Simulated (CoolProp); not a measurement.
The fluid at 293.15 K and 0.993 MPa is compressed adiabatically to 7.77 MPa with isentropic efficiency 0.9. The same conditions are run with several fluids, on thermodynamics alone (safety and materials aside).

The numbers come from the reference Helmholtz-energy equation of state of each fluid (C2F6 (R116): Lemmon 2006; CF4 (R14): Platzer 1990; dry air: Lemmon 2000; CHF3 (R23): Penoncello 2003) in CoolProp. The equations of Platzer and Polt are older, rougher fits. Blends and air are pseudo-pure fits.

Problem. Rank C2F6 (R116), CF4 (R14), dry air, CHF3 (R23) by work (kJ/kg), highest first.

Solution. dry air (265), CHF3 (R23) (83.6), CF4 (R14) (69.5), C2F6 (R116) (34.2)

```csv
fluid,final temperature (K),final density (kg/m³)
C2F6 (R116),372.1,511
CF4 (R14),401.3,216
dry air,552.3,47.6
CHF3 (R23),425.7,181
```
